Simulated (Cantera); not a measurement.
# Premixed flame

A freely propagating, adiabatic, planar premixed flame of 5.17 % C2H6, 19.9 % O2, 74.9 % N2, unburnt at 675 K and 82.5 Torr; mixture-averaged transport, grid criteria slope 0.08 and curve 0.16, no radiation.

Model: GRI-Mech 3.0 (53 species, 325 reactions), integrated in Cantera. Burning velocities carry a grid error of a few per cent, more on coarse grids.

```
z (mm)  T (K)  u (m/s)   x C2H6    x O2     x CH3    x C2H      x CO      x OH
------  -----  -------  -------  ------  --------  -------  --------  --------
-6.34     675     2.13   0.0516   0.199   2.44e-8    <1e-8   2.96e-6     <1e-8
-4.23     676     2.14   0.0515   0.198   2.82e-7    <1e-8   3.55e-5     <1e-8
-3.17     680     2.16   0.0513   0.197   1.57e-6    <1e-8  0.000174   2.69e-8
-2.11     714     2.28   0.0503   0.194   2.47e-5    <1e-8   0.00137   1.35e-6
-1.06    1001     3.27   0.0384   0.167   0.00122    <1e-8    0.0140   5.39e-5
-0.528   1365     4.57   0.0175   0.130   0.00481  4.03e-8    0.0350  0.000466
0        1725     5.88  0.00161  0.0864   0.00318  1.64e-6    0.0593   0.00308
0.528    1870     6.41  1.53e-5  0.0592  0.000270  1.49e-6    0.0638   0.00754
1.06     1899     6.50  3.19e-8  0.0474   1.30e-5  1.28e-7    0.0565    0.0100
2.11     1918     6.54    <1e-8  0.0402   6.16e-8    <1e-8    0.0447    0.0114
4.23     1938     6.58    <1e-8  0.0370     <1e-8    <1e-8    0.0361    0.0118
8.46     1962     6.65    <1e-8  0.0358     <1e-8    <1e-8    0.0334    0.0120
16.9     1999     6.75    <1e-8  0.0348     <1e-8    <1e-8    0.0324    0.0121
```
x: mole fraction of selected species; z is measured from the peak of heat release.

```
Property                     Value
------------------------  --------
laminar burning velocity  213 cm/s
thermal thickness          2.11 mm
peak x(CH3)                0.00537
peak x(C2H)                2.41e-6
peak x(CO)                  0.0646
peak x(OH)                  0.0121
```
